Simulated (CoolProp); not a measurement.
The fluid at 293.15 K and 0.0339 MPa is compressed adiabatically to 0.192 MPa with isentropic efficiency 0.9. The same conditions are run with several fluids, on thermodynamics alone (safety and materials aside).

Values from CoolProp's reference Helmholtz-energy equation of state of each fluid (diethyl ether: Thol 2014; ethane: Bücker 2006; R21: Platzer 1990; C3F8 (R218): Lemmon 2006; vinyl chloride: Thol 2022). The equations of Platzer and Polt are older, rougher fits.

| fluid | work (kJ/kg) | final temperature (K) | final density (kg/m³) |
|---|---|---|---|
| diethyl ether | [?] | 335.8 | 5.44 |
| ethane | 178 | 386.6 | [?] |
| R21 | [?] | [?] | [?] |
| C3F8 (R218) | 25.8 | [?] | 13.7 |
| vinyl chloride | 84.8 | 385.7 | [?] |

### Question
Some entries are withheld; supply them.

### Answer

- diethyl ether, work (kJ/kg): 65.0
- ethane, final density (kg/m³): 1.81
- R21, work (kJ/kg): 50.5
- R21, final temperature (K): 376.4
- R21, final density (kg/m³): 6.47
- C3F8 (R218), final temperature (K): 326.7
- vinyl chloride, final density (kg/m³): 3.80
